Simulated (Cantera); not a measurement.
Input: 1 mol FeS₂, 1500 mol H₂.

These are equilibrium values from Cantera (NASA tables, ideal gas, pure condensed phases), not measurements of a reactor. Candidate condensed phases: Fe, FeS, FeS₂, S; 8 gas species. FeS: taken at fixed stoichiometry. Kinetics and transport are ignored.

**Question.** What condenses at these points (T in K, P in Pa): (2000, 3200); (1400, 22000); (800, 68); (1500, 1000000); (1000, 10); (1700, 3200); (1700, 460)?

**Answer.** 
```csv
T (K),P in Pa,condensed phases,Fe condensed (%)
2000,3200,gas only,0.0
1400,22000,Fe,100.0
800,68,FeS,100.0
1500,1000000,Fe,100.0
1000,10,Fe + FeS,100.0
1700,3200,Fe,70.5
1700,460,gas only,0.0
```
